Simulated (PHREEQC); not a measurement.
0.34 g of hydrous ferric oxide (600 m²/g; 0.2 weak and 0.005 strong sites per Fe, Dzombak-Morel constants, diffuse double layer) in 1 kg of water with 0.3 mol/kgw of an inert sodium salt and 1.3e-06 mol/kgw Ag2SO4 and 0.00039 mol/kgw CdCl2, at 25 °C; the pH is set by adding NaOH or the inert anion's acid. Oxygen alone is held at its pressure in air (log pO2 = -0.68). CO2 from the air is kept out. No solid was allowed to form.

The series has 17 steps of pH, from 4 to 12.

The numbers come from PHREEQC with the ion-association model, wateq4f.dat.

Near which pH is half of the S sorbed, and on which side is more sorbed?

Near pH 5.6, with more sorbed at lower pH.

Near which pH is half of the Ag sorbed, and on which side is more sorbed?

Near pH 10.7, with more sorbed at higher pH.

Near which pH is half of the Cd sorbed, and on which side is more sorbed?

Near pH 7.5, with more sorbed at higher pH.

Along this series the solution becomes supersaturated in solids that the run did not let form, among them Cd(OH)2, Cerargyrite.
